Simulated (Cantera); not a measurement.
A Cantera script and what it prints.

```python
import numpy as np
import cantera as ct

gas_names = """
    O2 H2O
""".split()
cond_names = """
    Cu(L) Cu2O(L)
""".split()


# ... load() reads the species with a 1 bar reference pressure and builds the phases ...
species = {s.name: s for s in load("nasa_gas.yaml", gas_names) + load("nasa_condensed.yaml", cond_names)}
T = 1575
g = {n: (s.thermo.h(T) - T * s.thermo.s(T)) / (ct.gas_constant * T * np.log(10)) for n, s in species.items()}
valid = cond_names  # the entries whose range holds T


def stable(la, lb):
    # potentials (over RT ln 10) of the two non-metals from log10 p(O2) and log10 p(H2O) in bar
    mu = {}
    mu["O"] = (g["O2"] + la) / 2
    mu["H"] = (g["H2O"] + lb - 1 * mu["O"]) / 2
    cost = {}
    for n in valid:
        c = species[n].composition
        cost[n] = (g[n] - sum(c.get(e, 0) * m for e, m in mu.items())) / c["Cu"]
    return min(cost, key=cost.get)


results = []
for lb in [0, -0.9, -1.7, -2.6, -3.4, -4.3, -5.1, -6, -6.9, -7.7, -8.6, -9.4, -10.3, -11.1, -12]:
    row = [stable(la, lb) for la in [-8, -7.6, -7.2, -6.8, -6.4, -6, -5.5, -5.1, -4.7, -4.3, -3.9, -3.5, -3.1, -2.7, -2.3, -1.9, -1.5, -1, -0.6, -0.2, 0.2, 0.6, 1]]
    results.append(row)
    print(f"{lb:6.1f}  " + " ".join(f"{valid.index(n):x}" for n in row))
print("key: " + ", ".join(f"{i:x} {n}" for i, n in enumerate(valid)))
```

It prints:

```
   0.0  0 0 0 0 0 0 0 0 0 0 0 1 1 1 1 1 1 1 1 1 1 1 1
  -0.9  0 0 0 0 0 0 0 0 0 0 0 1 1 1 1 1 1 1 1 1 1 1 1
  -1.7  0 0 0 0 0 0 0 0 0 0 0 1 1 1 1 1 1 1 1 1 1 1 1
  -2.6  0 0 0 0 0 0 0 0 0 0 0 1 1 1 1 1 1 1 1 1 1 1 1
  -3.4  0 0 0 0 0 0 0 0 0 0 0 1 1 1 1 1 1 1 1 1 1 1 1
  -4.3  0 0 0 0 0 0 0 0 0 0 0 1 1 1 1 1 1 1 1 1 1 1 1
  -5.1  0 0 0 0 0 0 0 0 0 0 0 1 1 1 1 1 1 1 1 1 1 1 1
  -6.0  0 0 0 0 0 0 0 0 0 0 0 1 1 1 1 1 1 1 1 1 1 1 1
  -6.9  0 0 0 0 0 0 0 0 0 0 0 1 1 1 1 1 1 1 1 1 1 1 1
  -7.7  0 0 0 0 0 0 0 0 0 0 0 1 1 1 1 1 1 1 1 1 1 1 1
  -8.6  0 0 0 0 0 0 0 0 0 0 0 1 1 1 1 1 1 1 1 1 1 1 1
  -9.4  0 0 0 0 0 0 0 0 0 0 0 1 1 1 1 1 1 1 1 1 1 1 1
 -10.3  0 0 0 0 0 0 0 0 0 0 0 1 1 1 1 1 1 1 1 1 1 1 1
 -11.1  0 0 0 0 0 0 0 0 0 0 0 1 1 1 1 1 1 1 1 1 1 1 1
 -12.0  0 0 0 0 0 0 0 0 0 0 0 1 1 1 1 1 1 1 1 1 1 1 1
key: 0 Cu(L), 1 Cu2O(L)
```

Source: NASA polynomial tables (part measured, part estimated), evaluated in Cantera.
